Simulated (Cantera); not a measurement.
A closed system holds: 1 mol SiH2Cl2, a varied amount of C3H8, 15 mol H2, 0.028 mol CH4, at 1.00 bar.

These are equilibrium values from Cantera (NASA tables, ideal gas, pure condensed phases), not measurements of a reactor. Candidate condensed phases: C, C6H6, C7H8, C8H18, Si, SiC; 109 gas species. Mutual solubility and eutectic melting of coexisting phases are not modelled. The tables' values for SiCl3 are old estimates. The numbers say what is thermodynamically allowed, not how fast it happens.

Stable condensed phases, one row left out:

```
T in °C \ n(C3H8) in mol
         0.042 0.094  0.14   0.2  0.25   0.3  0.35   0.4  0.45   0.5  0.56
   2325      A     A     A     B     B     B     B     B     C     C     C
   2175      A     A     A     A     B     B     B     C     C     C     C
   1875      A     A     A     A     B     B     C     C     C     C     C
   1725      A     A     A     A     B     B     C     C     C     C     C
   1575      A     A     A     A     B     B     C     C     C     C     C
   1425      A     A     A     A     B     B     C     C     C     C     C
   1275      A     A     A     A     B     B     C     C     C     C     C
   1125      A     A     A     B     B     B     C     C     C     C     C
    975      A     A     A     B     B     B     B     C     C     C     C
    825      A     A     A     B     B     B     B     B     C     C     C
```

A: Si + SiC; B: SiC; C: C + SiC.

Q: Give the row for 2025 °C.

A: 0.042: Si + SiC; 0.094: Si + SiC; 0.14: Si + SiC; 0.2: Si + SiC; 0.25: SiC; 0.3: SiC; 0.35: SiC; 0.4: C + SiC; 0.45: C + SiC; 0.5: C + SiC; 0.56: C + SiC.
